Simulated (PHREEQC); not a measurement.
Predominance of Mn at 25 °C: total Mn 0.0001 mol/kgw, in an inert sodium salt; pH is set by adding NaOH or an inert acid, and the ionic strength runs from 0.0015 to 0.14 mol/kgw over the map. No CO2 enters from the air. The second axis is pe, inside the stability field of water, with full redox equilibrium. The run lets Pyrochroite, Pyrolusite, Manganite, Hausmannite, Bixbyite precipitate or redissolve, and no other solid.  Each point names the form that holds most of the Mn.

Model: ion-association model, wateq4f.dat, run in PHREEQC.

**Question.** Which form predominates at each of these points? (1) pH 12, pe -3 (Eh -0.18 V); (2) pH 11, pe 8 (Eh 0.47 V); (3) pH 3, pe 10 (Eh 0.59 V); (4) pH 11, pe -8 (Eh -0.47 V); (5) pH 11, pe 0 (Eh 0.00 V).

**Answer.** (1) Hausmannite (solid); (2) Pyrolusite (solid); (3) Mn+2; (4) Pyrochroite (solid); (5) Hausmannite (solid).

Phases and species missing from the database can't appear, and slow reactions may keep a real system off this map.
